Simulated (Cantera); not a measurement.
What does this Cantera script print?

```python
import numpy as np
import cantera as ct

gas = ct.Solution("gri30.yaml")


def delay(T, t_max=10):
    gas.TPX = T, 770000, {'C2H4': 1, 'O2': 2, 'N2': 7.52}
    reactor = ct.IdealGasConstPressureReactor(gas, clone=False)
    net = ct.ReactorNet([reactor])
    net.rtol, net.atol = 1e-8, 1e-16
    while net.time < t_max:
        t_old, T_old = net.time, reactor.T
        net.step()
        if reactor.T > T + 400:  # ignition: a rise of 400 K
            return t_old + (T + 400 - T_old) / (reactor.T - T_old) * (net.time - t_old)
    return np.nan


taus = []
for T in [1100, 1175, 1250, 1325, 1400, 1475, 1550, 1625, 1700]:
    taus.append(delay(T))
    print(f"T0 = {T:6g} K   tau = {taus[-1]:.4e} s")
```

Output:

```
T0 =   1100 K   tau = 1.1315e-02 s
T0 =   1175 K   tau = 1.7176e-03 s
T0 =   1250 K   tau = 2.6073e-04 s
T0 =   1325 K   tau = 5.2846e-05 s
T0 =   1400 K   tau = 1.5283e-05 s
T0 =   1475 K   tau = 7.0931e-06 s
T0 =   1550 K   tau = 4.2986e-06 s
T0 =   1625 K   tau = 2.9724e-06 s
T0 =   1700 K   tau = 2.2170e-06 s
```

Computed with Cantera and GRI-Mech 3.0 (53 species, 325 reactions). GRI-Mech 3.0 was tuned for natural gas; its chemistry of ethylene as a main component is partial and can be far from experiment.
